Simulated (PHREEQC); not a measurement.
PHREEQC input (ion-association model, phreeqc.dat):

```
SOLUTION 1
  temp 90
  units mol/kgw
  pH 7 charge
  N(5) 0.033
  Cl 0.20581
  Al 0.00027
  K 0.205
END
```

Output (species under 1e-08 mol/kgw left out):

```
Initial solution 1.

-----------------------------Solution composition------------------------------

	Elements           Molality       Moles

	Al                2.700e-04   2.700e-04
	Cl                2.058e-01   2.058e-01
	K                 2.050e-01   2.050e-01
	N(5)              3.300e-02   3.300e-02

----------------------------Description of solution----------------------------

                                       pH  =   1.596      Charge balance
                                       pe  =   4.000
    Specific Conductance (µS/cm,  90°C)  = 94877
                        Density (g/cm³)  =   0.97564
                               Volume (L)  =   1.04280
                        Activity of water  =   0.992
                 Ionic strength (mol/kgw)  =   2.396e-01
                       Mass of water (kg)  =   1.000e+00
                 Total alkalinity (eq/kg)  =  -3.300e-02
                       Temperature (°C)  =  90.00
                  Electrical balance (eq)  =   7.743e-13
 Percent error, 100*(Cat-|An|)/(Cat+|An|)  =   0.00
                               Iterations  =  15
                                  Total H  = 1.110454e+02
                                  Total O  = 5.560522e+01

----------------------------Distribution of species----------------------------

                                               Log       Log       Log    mole V
   Species          Molality    Activity  Molality  Activity     Gamma  cm³/mol

   H+              3.300e-02   2.535e-02    -1.481    -1.596    -0.115      0.00
   H2O             5.551e+01   9.919e-01     1.744    -0.004     0.000     18.66
Al            2.700e-04
   Al+3            2.684e-04   2.495e-05    -3.571    -4.603    -1.032    -45.24
   AlOH+2          1.626e-06   4.053e-07    -5.789    -6.392    -0.603    -29.43
Cl            2.058e-01
   Cl-             2.058e-01   1.377e-01    -0.687    -0.861    -0.174     17.60
K             2.050e-01
   K+              2.050e-01   1.363e-01    -0.688    -0.866    -0.177     10.54
N(5)          3.300e-02
   NO3-            3.300e-02   2.126e-02    -1.481    -1.672    -0.191     32.92

------------------------------Saturation indices-------------------------------

  Phase               SI** log IAP   log K(363 K,   1 atm)

  Al(OH)3(a)       -7.15      0.17    7.32  Al(OH)3
  Gibbsite         -4.94      0.17    5.12  Al(OH)3
  H2(g)           -11.46    -14.57   -3.12  H2
  H2O(g)           -0.17     -0.00    0.16  H2O
  O2(g)           -42.91    -46.02   -3.11  O2
  Sylvite          -2.89     -1.73    1.17  KCl

**For a gas, SI = log10(fugacity). Fugacity = pressure * phi / 1 atm.
  For ideal gases, phi = 1.
```

This is a speciation only: nothing precipitates in the calculation. Species that the database lacks are ignored. Constants without temperature data keep their 25 °C values here. Rows of some solids may be left out of the saturation table. The pe isn't typed and stays at its default of 4, so the indices of metals, sulfur and redox gases mean little. Solids whose constants lack an enthalpy keep their 25 °C log K in the table.
